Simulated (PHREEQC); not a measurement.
Solution (25 °C): 6.8 mmol/kgw NaHCO3, 10 mmol/kgw NaF and 2 mmol/kgw LiCl. Closed to the air; pH follows from the charge balance.

All values are PHREEQC results (ion-association model, wateq4f.dat), not measurements.

Each row changes one thing in this solution. Precipitation was switched off in this run.

```csv
case,pH,ionic strength (mol/kgw),SI of Halite (NaCl)
as made,8.19,0.0187,-6.18
temperature from 25 to 35 °C,8.10,0.0187,-6.20
temperature from 25 to 90 °C,7.82,0.0186,-6.32
NaF left out,8.23,0.00884,-6.54
NaHCO3 replaced by NaAsO2 at the same molality,10.42,0.0187,-6.18
```

At this temperature some constants are extrapolated from 25 °C, and those without enthalpy data are left unchanged.
